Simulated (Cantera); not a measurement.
A perfectly stirred reactor is fed with C2H4 : O2 : N2 = 1 : 6.82 : 25.6 (molar parts), at 0.460 bar; it is adiabatic with a 425 K inlet, and is followed from long to short residence time, starting on the burning branch (τ in s: 0.27, 0.12, 0.054, 0.024, 0.011, 0.005, 0.0022, 0.001, 0.00046, 0.00021, 9.3e-05).

Detailed kinetics in Cantera: GRI-Mech 3.0 (53 species, 325 reactions). GRI-Mech 3.0 was tuned for natural gas; its chemistry of ethylene as a main component is partial and can be far from experiment.

Problem. Predict: blow-out, bracketed by the residence times tried; x(C2H4) at τ = 0.270 s; x(O2) at τ = 0.270 s; x(CO2) at τ = 0.270 s; x(HCO) at τ = 0.270 s; x(CH2O) at τ = 0.270 s; x(C2H4) at τ = 5.00 ms; x(O2) at τ = 5.00 ms; x(CO2) at τ = 5.00 ms; x(HCO) at τ = 5.00 ms; x(CH2O) at τ = 5.00 ms.

Solution. 
```
Item                                                                            Result
------------------------------------------------  ------------------------------------
blow-out, bracketed by the residence times tried  burning at 0.460 ms, out at 0.210 ms
x(C2H4) at τ = 0.270 s                                                         5.51e-6
x(O2) at τ = 0.270 s                                                             0.114
x(CO2) at τ = 0.270 s                                                           0.0594
x(HCO) at τ = 0.270 s                                                          1.08e-8
x(CH2O) at τ = 0.270 s                                                         4.45e-7
x(C2H4) at τ = 5.00 ms                                                         4.83e-5
x(O2) at τ = 5.00 ms                                                             0.115
x(CO2) at τ = 5.00 ms                                                           0.0546
x(HCO) at τ = 5.00 ms                                                          7.18e-7
x(CH2O) at τ = 5.00 ms                                                         7.15e-6
```
